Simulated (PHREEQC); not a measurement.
KOH is added in steps, without added water, to 1 kg of water holding 0.018 mol/kgw HF, 0.00011 mol/kgw (NH4)2SiF6 and 0.0029 mol/kgw HCl, at 63 °C. Oxygen alone is held at its pressure in air (log pO2 = -0.68). CO2 from the air is kept out. Nothing may precipitate in this run.

Base run: PHREEQC, ion-association model, wateq4f.dat. Each further column changes one thing. The table gives pH.

| KOH added (mol) | base | HCl from 0.0029 to 0.00435 mol/kgw | HCl left out | diluted 5-fold with water | solids may form |
|---|---|---|---|---|---|
| 0 | 2.39 | 2.29 | 2.64 | 2.90 | 2.39 |
| 0.0026 | 2.61 | 2.48 | 2.90 | 3.67 | 2.61 |
| 0.0052 | 2.86 | 2.72 | 3.14 | 9.87 | 2.86 |
| 0.0065 | 2.99 | 2.85 | 3.26 | 10.26 | 2.99 |
| 0.0091 | 3.23 | 3.10 | 3.49 | 10.60 | 3.23 |
| 0.0117 | 3.46 | 3.33 | 3.74 | 10.78 | 3.46 |
| 0.0143 | 3.71 | 3.56 | 4.06 | 10.90 | 3.71 |
| 0.0169 | 4.01 | 3.83 | 4.57 | 11.00 | 4.01 |
| 0.0195 | 4.48 | 4.18 | 9.78 | 11.08 | 4.48 |
| 0.0208 | 5.00 | 4.45 | 10.21 | 11.11 | 5.00 |
| 0.0234 | 10.13 | 9.43 | 10.56 | 11.17 | 10.13 |
| 0.026 | 10.53 | 10.35 | 10.75 | 11.23 | 10.53 |

At this temperature some constants are extrapolated from 25 °C, and those without enthalpy data are left unchanged. SiF6-2 is the database's only silicon fluoride. Solids allowed in the column 'solids may form': SiO2(a).
